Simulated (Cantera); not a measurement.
Input: 1 mol Ti(NMe2)4, 15 mol H2, equilibrated at 0.158 Torr.

These are equilibrium values from Cantera (NASA tables, ideal gas, pure condensed phases), not measurements of a reactor. Candidate condensed phases: C, C6H6, C7H8, C8H18, Ti, TiC, TiN; 93 gas species. The feed counts by its element totals alone. TiC: taken at fixed stoichiometry. Equilibrium is a limit: real reactors are often held back by kinetics, nucleation or transport.

### Question
At 1727 °C, list the 6 most abundant gas species with their mole fractions, and the condensed phases.

### Answer
H2 0.830, H 0.102, N2 0.0636, HCN 0.00339, C2H2 (acetylene) 0.000638, HNC 0.000193. Condensed: C(graphite) + TiC(s).
